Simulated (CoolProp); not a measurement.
CHF3 (R23) at 346.23 K and 6.97 MPa flows at 0.35 m/s in a round tube of 12.7 mm bore and 15 µm roughness, fully developed (64/Re and Nu = 3.66 if laminar; Colebrook and Gnielinski if turbulent). Each further row changes one setting.

Values from CoolProp's reference Helmholtz-energy equation of state, Penoncello 2003.

```json
[
 {"case": "as stated", "Reynolds number": "52800", "Darcy friction factor": "0.0243", "pressure drop (Pa/m)": "31.0", "heat-transfer coefficient (W/(m² K))": "395", "mass flow (kg/h)": "42.2"},
 {"case": "velocity 0.7 m/s", "Reynolds number": "106000", "Darcy friction factor": "0.0227", "pressure drop (Pa/m)": "116", "heat-transfer coefficient (W/(m² K))": "744", "mass flow (kg/h)": "84.3"},
 {"case": "diameter 25.4 mm", "Reynolds number": "106000", "Darcy friction factor": "0.0206", "pressure drop (Pa/m)": "13.1", "heat-transfer coefficient (W/(m² K))": "339", "mass flow (kg/h)": "169"}
]
```

Viscosity comes from a separate model (Shan 2000). Thermal conductivity comes from a separate model (Shan 2000).
